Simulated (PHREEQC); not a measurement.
Synthetic water in mg/kgw, 25 °C, pH 2.42, pe 8.3:

```json
[
 {"constituent": "Na", "mg/kgw": "1810"},
 {"constituent": "K", "mg/kgw": "893"},
 {"constituent": "Ca", "mg/kgw": "48.2"},
 {"constituent": "Mg", "mg/kgw": "39.8"},
 {"constituent": "Cl", "mg/kgw": "272"},
 {"constituent": "S(6) as SO4", "mg/kgw": "5020"},
 {"constituent": "Mn(2)", "mg/kgw": "85.6"},
 {"constituent": "Ba", "mg/kgw": "2.75"}
]
```

Valence states are taken as typed.

Model: ion-association model, phreeqc.dat, run in PHREEQC.

This is a speciation only: nothing precipitates in the calculation.

Problem. Order these Mn species by the share of Mn that they hold, largest first: MnCl+, Mn+2, MnSO4.

Solution. Mn+2 (56 %), MnSO4 (44 %), MnCl+ (0.62 %)

The pH is 2.42 and the ionic strength 0.140 mol/kgw. Saturation is exceeded, for instance for Barite; the values hold only as long as no solid forms.
